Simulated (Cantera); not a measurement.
## Dilute partial oxidation

An isothermal, constant-pressure homogeneous reactor starts with 2.05 % C₂H₆, 0.205 % O₂, 97.7 % N₂, at 950 K and 8.50 bar.

Model: GRI-Mech 3.0 (53 species, 325 reactions), integrated in Cantera. GRI-Mech 3.0 stops at C3 and has no aromatics, soot or wall deposition, so with more carbon than oxygen in the feed, carbon stays in small species such as C2H2 where larger ones or solid carbon would form. Below about 1000 K GRI-Mech 3.0 lacks low-temperature oxidation paths.

```
t (s)     x C₂H₆     x O₂    x CO₂   x C₂H     x N₂O    x H₂O₂     x HCO
--------  ------  -------  -------  ------  --------  --------  --------
2.00e-6   0.0205  0.00205   <1e-12  <1e-12    <1e-12    <1e-12    <1e-12
1.23e-5   0.0205  0.00205   <1e-12  <1e-12    <1e-12    <1e-12    <1e-12
7.52e-5   0.0205  0.00205   <1e-12  <1e-12    <1e-12    <1e-12    <1e-12
0.000461  0.0205  0.00205   <1e-12  <1e-12    <1e-12    <1e-12    <1e-12
0.00283   0.0205  0.00205   <1e-12  <1e-12    <1e-12  1.62e-11    <1e-12
0.0173    0.0205  0.00205   <1e-12  <1e-12    <1e-12   2.34e-9    <1e-12
0.106     0.0205  0.00205   <1e-12  <1e-12  1.35e-11   7.95e-8    <1e-12
0.652     0.0204  0.00199  3.25e-9  <1e-12  3.26e-10   1.25e-6    <1e-12
4.00      0.0118  1.07e-7  6.87e-6  <1e-12   2.34e-9  2.37e-10  4.31e-12
```
x: mole fraction; the columns are a selection and need not sum to one.

Equilibrium at this temperature and pressure: C₂H₆ 0.000110, O₂ <1e-12, CO₂ 5.63e-9, C₂H <1e-12, N₂O <1e-12, H₂O₂ <1e-12, HCO <1e-12 (gas phase only).
